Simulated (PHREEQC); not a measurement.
PHREEQC input (ion-association model, wateq4f.dat):

```
SOLUTION 1
  temp 25
  units mol/kgw
  pH 7 charge
  F 0.0738
  N(-3) 0.0336
  Si 0.0033
  S(6) 0.058
  Cl 0.054
END
```

Output (species under 1e-10 mol/kgw left out):

```
Initial solution 1.

-----------------------------Solution composition------------------------------

	Elements           Molality       Moles

	Cl                5.400e-02   5.400e-02
	F                 7.380e-02   7.380e-02
	N(-3)             3.360e-02   3.360e-02
	S(6)              5.800e-02   5.800e-02
	Si                3.300e-03   3.300e-03

----------------------------Description of solution----------------------------

                                       pH  =   1.092      Charge balance
                                       pe  =   4.000
                        Activity of water  =   0.995
                 Ionic strength (mol/kgw)  =   1.479e-01
                       Mass of water (kg)  =   1.000e+00
                 Total alkalinity (eq/kg)  =  -2.102e-01
                       Temperature (°C)  =  25.00
                  Electrical balance (eq)  =  -6.765e-16
 Percent error, 100*(Cat-|An|)/(Cat+|An|)  =  -0.00
                               Iterations  =  16
                                  Total H  = 1.113438e+02
                                  Total O  = 5.573822e+01

----------------------------Distribution of species----------------------------

                                               Log       Log       Log    mole V
   Species          Molality    Activity  Molality  Activity     Gamma  cm³/mol

   H+              1.000e-01   8.097e-02    -1.000    -1.092    -0.092      0.00
   H2O             5.551e+01   9.950e-01     1.744    -0.002     0.000     18.07
Cl            5.400e-02
   Cl-             5.400e-02   3.968e-02    -1.268    -1.401    -0.134     (0)
F             7.380e-02
   HF              4.324e-02   4.474e-02    -1.364    -1.349     0.015     (0)
   H2F2            5.041e-03   5.216e-03    -2.297    -2.283     0.015     (0)
   SiF6-2          3.300e-03   1.090e-03    -2.481    -2.962    -0.481     (0)
   F-              5.039e-04   3.684e-04    -3.298    -3.434    -0.136     (0)
   HF2-            8.650e-05   6.324e-05    -4.063    -4.199    -0.136     (0)
N(-3)         3.360e-02
   NH4+            3.189e-02   2.425e-02    -1.496    -1.615    -0.119     (0)
   NH4SO4-         1.709e-03   1.296e-03    -2.767    -2.887    -0.120     (0)
   NH3             1.706e-10   1.706e-10    -9.768    -9.768     0.000     (0)
S(6)          5.800e-02
   HSO4-           4.356e-02   3.266e-02    -1.361    -1.486    -0.125     (0)
   SO4-2           1.273e-02   4.149e-03    -1.895    -2.382    -0.487     (0)
   NH4SO4-         1.709e-03   1.296e-03    -2.767    -2.887    -0.120     (0)
Si            3.300e-03
   SiF6-2          3.300e-03   1.090e-03    -2.481    -2.962    -0.481     (0)
   H4SiO4          6.349e-09   6.569e-09    -8.197    -8.183     0.015     (0)

------------------------------Saturation indices-------------------------------

  Phase               SI** log IAP   log K(298 K,   1 atm)

  Chalcedony       -4.63     -8.18   -3.55  SiO2
  Cristobalite     -4.59     -8.18   -3.59  SiO2
  H2(g)           -10.18    -13.33   -3.15  H2
  H2O(g)           -1.51     -0.00    1.51  H2O
  NH3(g)          -11.54     -9.77    1.77  NH3
  O2(g)           -62.83    -65.72   -2.89  O2
  Quartz           -4.20     -8.18   -3.98  SiO2
  Silicagel        -5.16     -8.18   -3.02  SiO2
  SiO2(a)          -5.47     -8.18   -2.71  SiO2

**For a gas, SI = log10(fugacity). Fugacity = pressure * phi / 1 atm.
  For ideal gases, phi = 1.
```

No solid was allowed to form. Species that the database lacks are ignored. wateq4f.dat counts part of the HF as a dimer, H2F2, which phreeqc.dat doesn't know; its constant is uncertain. SiF6-2 is the database's only silicon fluoride. Rows of some solids may be left out of the saturation table. The pe isn't typed and stays at its default of 4, so the indices of metals, sulfur and redox gases mean little.
